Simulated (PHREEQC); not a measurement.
Synthetic water in mg/kgw, 20 °C, pH 6.57, pe 11.5:

```csv
constituent,mg/kgw
Na,62.4
K,1.5
Ca,52.6
Mg,26.3
Cl,188
S(6) as SO4,82.2
Alkalinity as HCO3,38.4
Ba,2.75
Cu(2),4.93
```

Valence states are taken as typed.

Model: ion-association model, wateq4f.dat, run in PHREEQC.

Each row changes one thing in this solution. Precipitation was switched off in this run.

| case | ionic strength (mol/kgw) | SO4-2 (mol/kgw) | CO2 (mol/kgw) | CaSO4 (mol/kgw) | MgSO4 (mol/kgw) | Cu+2 (mol/kgw) | SI of Cu(OH)2 (Cu(OH)2) | SI of Atacamite (Cu2(OH)3Cl) |
|---|---|---|---|---|---|---|---|---|
| as made | 0.0103 | 0.000705 | 0.000331 | 7.35e-5 | 6.56e-5 | 4.32e-5 | -0.23 | +0.74 |
| K from 1.5 to 4.5 mg/kgw | … | 0.000705 | 0.000331 | 7.34e-5 | 6.55e-5 | 4.33e-5 | -0.23 | +0.74 |
| S(6) from 82.2 to 41.1 mg/kgw | 0.00977 | 0.000349 | 0.000331 | 3.82e-5 | 3.42e-5 | … | … | +0.76 |
| pH from 6.57 to 6.87 at the same alkalinity | 0.0103 | 0.000705 | … | 7.37e-5 | 6.57e-5 | 2.89e-5 | +0.20 | … |

Task: Complete the blanks.

Result: 
- K from 1.5 to 4.5 mg/kgw, ionic strength (mol/kgw): 0.0104
- S(6) from 82.2 to 41.1 mg/kgw, Cu+2 (mol/kgw): 4.38e-5
- S(6) from 82.2 to 41.1 mg/kgw, SI of Cu(OH)2 (Cu(OH)2): -0.22
- pH from 6.57 to 6.87 at the same alkalinity, CO2 (mol/kgw): 0.000157
- pH from 6.57 to 6.87 at the same alkalinity, SI of Atacamite (Cu2(OH)3Cl): +1.30

Some of these states are supersaturated (in Barite, Malachite, for instance). The database's constant for dissolved Cu(OH)2 is higher than later reviews accept.
